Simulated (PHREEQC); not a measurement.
PHREEQC input (Pitzer model, pitzer.dat):

```
SOLUTION 1
  temp 15
  units mol/kgw
  pH 7 charge
  Cl 0.6
  K 0.6
END
```

Output (species under 1e-08 mol/kgw left out):

```
Initial solution 1.

-----------------------------Solution composition------------------------------

	Elements           Molality       Moles

	Cl                6.000e-01   6.000e-01
	K                 6.000e-01   6.000e-01

----------------------------Description of solution----------------------------

                                       pH  =   7.152      Charge balance
                                       pe  =   4.000
    Specific Conductance (µS/cm,  15°C)  = 48927
                        Density (g/cm³)  =   1.02682
                               Volume (L)  =   1.01745
                        Activity of water  =   0.981
                 Ionic strength (mol/kgw)  =   6.000e-01
                       Mass of water (kg)  =   1.000e+00
                 Total alkalinity (eq/kg)  =   1.947e-15
                       Temperature (°C)  =  15.00
                  Electrical balance (eq)  =   8.163e-13
 Percent error, 100*(Cat-|An|)/(Cat+|An|)  =   0.00
                               Iterations  =   5
                         Gamma iterations  =   3
                      Osmotic coefficient  =   0.89599
                         Density of water  =   0.99910
                                  Total H  = 1.110124e+02
                                  Total O  = 5.550622e+01

----------------------------Distribution of species----------------------------

                                                    MacInnes  MacInnes
                                MacInnes       Log       Log       Log    mole V
   Species          Molality    Activity  Molality  Activity     Gamma  cm³/mol

   OH-             8.999e-08   6.309e-08    -7.046    -7.200    -0.154     -3.33
   H+              8.999e-08   7.052e-08    -7.046    -7.152    -0.106      0.00
   H2O             5.551e+01   9.808e-01     1.744    -0.008     0.000     18.03
Cl            6.000e-01
   Cl-             6.000e-01   3.807e-01    -0.222    -0.419    -0.198     18.32
K             6.000e-01
   K+              6.000e-01   3.807e-01    -0.222    -0.419    -0.198      9.26

------------------------------Saturation indices-------------------------------

  Phase               SI** log IAP   log K(288 K,   1 atm)

  H2O(g)           -1.78     -0.01    1.77  H2O
  Sylvite          -1.62     -0.84    0.78  KCl

**For a gas, SI = log10(fugacity). Fugacity = pressure * phi / 1 atm.
  For ideal gases, phi = 1.
```

No solid was allowed to form. Rows of some solids may be left out of the saturation table. The pe isn't typed and stays at its default of 4, so the indices of metals, sulfur and redox gases mean little. Solids whose constants lack an enthalpy keep their 25 °C log K in the table.
